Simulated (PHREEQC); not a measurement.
PHREEQC input (ion-association model, phreeqc.dat):

```
SOLUTION 1
  temp 60
  units mmol/kgw
  pH 7 charge
  C(4) 0.99
END
USE solution 1
INCREMENTAL_REACTIONS true
KINETICS 1
  Quartz
    -formula SiO2
    -m0 0.76
    -parms 1.5 1
  -steps 3.75e+07 3.75e+07 3.75e+07 3.75e+07 3.75e+07 3.75e+07 3.75e+07 3.75e+07 3.75e+07 3.75e+07 3.75e+07 3.75e+07 3.75e+07 3.75e+07 3.75e+07 3.75e+07
  -cvode true
EQUILIBRIUM_PHASES 1
  O2(g) -0.68 10
SELECTED_OUTPUT 1
  -reset false
  -pH true
  -pe true
  -ionic_strength true
  -water true
  -kinetic_reactants Quartz
  -totals C Si C(-4) C(4)
  -molalities H+ H4SiO4 CO3-2 OH- O2 HCO3- CO2 (CO2)2 H3SiO4- H2SiO4-2
  -saturation_indices Quartz
PRINT
  -reset false
END
```

Selected output (columns that matter, 16 of 16 rows; time (s) added in front):

```
time (s)	pH	mu	C	Si	m_H+	m_H4SiO4	m_OH-	m_CO2	si_Quartz	k_Quartz	dk_Quartz
3.75e+07	4.6523	2.2402e-05	0.00099	3.6922e-05	2.2402e-05	3.6921e-05	4.3606e-09	0.00096752	-0.9135	0.75996	-3.6922e-05
7.5e+07	4.6523	2.2402e-05	0.00099	6.9333e-05	2.2402e-05	6.9332e-05	4.3606e-09	0.00096752	-0.6399	0.75993	-3.2411e-05
1.125e+08	4.6523	2.2402e-05	0.00099	9.7789e-05	2.2402e-05	9.7788e-05	4.3605e-09	0.00096752	-0.4905	0.7599	-2.8456e-05
1.5e+08	4.6523	2.2402e-05	0.00099	0.00012277	2.2402e-05	0.00012277	4.3605e-09	0.00096752	-0.3917	0.75988	-2.4984e-05
1.875e+08	4.6523	2.2403e-05	0.00099001	0.00014471	2.2403e-05	0.00014471	4.3604e-09	0.00096752	-0.3203	0.75986	-2.1935e-05
2.25e+08	4.6523	2.2403e-05	0.00099001	0.00016397	2.2403e-05	0.00016397	4.3604e-09	0.00096752	-0.2661	0.75984	-1.9259e-05
2.625e+08	4.6522	2.2403e-05	0.00099001	0.00018088	2.2403e-05	0.00018087	4.3604e-09	0.00096752	-0.2234	0.75982	-1.6909e-05
3e+08	4.6522	2.2403e-05	0.00099001	0.00019572	2.2403e-05	0.00019572	4.3603e-09	0.00096752	-0.1892	0.7598	-1.4846e-05
3.375e+08	4.6522	2.2403e-05	0.00099001	0.00020876	2.2403e-05	0.00020875	4.3603e-09	0.00096752	-0.1612	0.75979	-1.3035e-05
3.75e+08	4.6522	2.2403e-05	0.00099001	0.0002202	2.2403e-05	0.0002202	4.3603e-09	0.00096752	-0.138	0.75978	-1.1444e-05
4.125e+08	4.6522	2.2403e-05	0.00099001	0.00023025	2.2403e-05	0.00023025	4.3603e-09	0.00096752	-0.1186	0.75977	-1.0048e-05
4.5e+08	4.6522	2.2403e-05	0.00099001	0.00023907	2.2403e-05	0.00023907	4.3603e-09	0.00096753	-0.1023	0.75976	-8.8225e-06
4.875e+08	4.6522	2.2404e-05	0.00099001	0.00024682	2.2403e-05	0.00024682	4.3602e-09	0.00096753	-0.0884	0.75975	-7.7466e-06
5.25e+08	4.6522	2.2404e-05	0.00099001	0.00025362	2.2404e-05	0.00025362	4.3602e-09	0.00096753	-0.0766	0.75975	-6.802e-06
5.625e+08	4.6522	2.2404e-05	0.00099001	0.00025959	2.2404e-05	0.00025959	4.3602e-09	0.00096753	-0.0665	0.75974	-5.9684e-06
6e+08	4.6522	2.2404e-05	0.00099001	0.00026483	2.2404e-05	0.00026483	4.3602e-09	0.00096753	-0.0579	0.75974	-5.2396e-06
```

At this temperature some constants are extrapolated from 25 °C, and those without enthalpy data are left unchanged.
